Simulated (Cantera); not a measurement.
What does this Cantera script print?

```python
import numpy as np
import cantera as ct

gas_names = """
    CL CLO CL2 Mg MgCL MgCL2 MgO Mg2 O O2 O3
""".split()
cond_names = """
    Mg(cr) Mg(L) MgCL2(s) MgCL2(L) MgO(s) MgO(L)
""".split()


# ... load() reads the species with a 1 bar reference pressure and builds the phases ...
atoms = {
    'MgO': {'Mg': 1, 'O': 1},
    'Cl2': {'CL': 2},
    'O2': {'O': 2},
}
top_T = {}  # K; cautious upper limits of use, not melting points


# ... equilibrate(T, P, feed) seeds the gas with the atoms and calls Mixture.equilibrate('TP', solver="vcs", rtol=1e-11, max_steps=5000) ...
results = []
feed = {'MgO': 1, 'Cl2': 15, 'O2': 5.4}  # mol
for P in [1, 3.6, 13, 46, 170, 600, 2200, 7700, 28000, 100000]:
    for T in [673, 723, 773, 823, 873, 923, 973, 1023, 1073]:
        mix = equilibrate(T, P, feed)
        results.append((T, P, feed, dict(zip(mix.species_names, mix.species_moles))))

for T, P, feed, n in results:
    print(f"{T:7g} {P:10.4g}  " + (" + ".join(c for c in cond_names if n.get(c, 0) > 1e-12) or "gas only"))
```

Result:

```
    673          1  MgO(s)
    723          1  MgO(s)
    773          1  MgO(s)
    823          1  MgO(s)
    873          1  MgO(s)
    923          1  MgO(s)
    973          1  MgO(s)
   1023          1  MgO(s)
   1073          1  gas only
    673        3.6  MgO(s)
    723        3.6  MgO(s)
    773        3.6  MgO(s)
    823        3.6  MgO(s)
    873        3.6  MgO(s)
    923        3.6  MgO(s)
    973        3.6  MgO(s)
   1023        3.6  MgO(s)
   1073        3.6  gas only
    673         13  MgO(s)
    723         13  MgO(s)
    773         13  MgO(s)
    823         13  MgO(s)
    873         13  MgO(s)
    923         13  MgO(s)
    973         13  MgO(s)
   1023         13  MgO(s)
   1073         13  MgO(s)
    673         46  MgO(s)
    723         46  MgO(s)
    773         46  MgO(s)
    823         46  MgO(s)
    873         46  MgO(s)
    923         46  MgO(s)
    973         46  MgO(s)
   1023         46  MgO(s)
   1073         46  MgO(s)
    673        170  MgO(s)
    723        170  MgO(s)
    773        170  MgO(s)
    823        170  MgO(s)
    873        170  MgO(s)
    923        170  MgO(s)
    973        170  MgO(s)
   1023        170  MgO(s)
   1073        170  MgO(s)
    673        600  MgO(s)
    723        600  MgO(s)
    773        600  MgO(s)
    823        600  MgO(s)
    873        600  MgO(s)
    923        600  MgO(s)
    973        600  MgO(s)
   1023        600  MgO(s)
   1073        600  MgO(s)
    673       2200  MgO(s)
    723       2200  MgO(s)
    773       2200  MgO(s)
    823       2200  MgO(s)
    873       2200  MgO(s)
    923       2200  MgO(s)
    973       2200  MgO(s)
   1023       2200  MgO(s)
   1073       2200  MgO(s)
    673       7700  MgO(s)
    723       7700  MgO(s)
    773       7700  MgO(s)
    823       7700  MgO(s)
    873       7700  MgO(s)
    923       7700  MgO(s)
    973       7700  MgO(s)
   1023       7700  MgO(s)
   1073       7700  MgO(s)
    673    2.8e+04  MgCL2(s)
    723    2.8e+04  MgO(s)
    773    2.8e+04  MgO(s)
    823    2.8e+04  MgO(s)
    873    2.8e+04  MgO(s)
    923    2.8e+04  MgO(s)
    973    2.8e+04  MgO(s)
   1023    2.8e+04  MgO(s)
   1073    2.8e+04  MgO(s)
    673      1e+05  MgCL2(s)
    723      1e+05  MgCL2(s)
    773      1e+05  MgCL2(s)
    823      1e+05  MgO(s)
    873      1e+05  MgO(s)
    923      1e+05  MgO(s)
    973      1e+05  MgO(s)
   1023      1e+05  MgO(s)
   1073      1e+05  MgO(s)
```

Cantera equilibrium calculation (NASA polynomials, part measured and part estimated; ideal gas, pure solids and liquids).
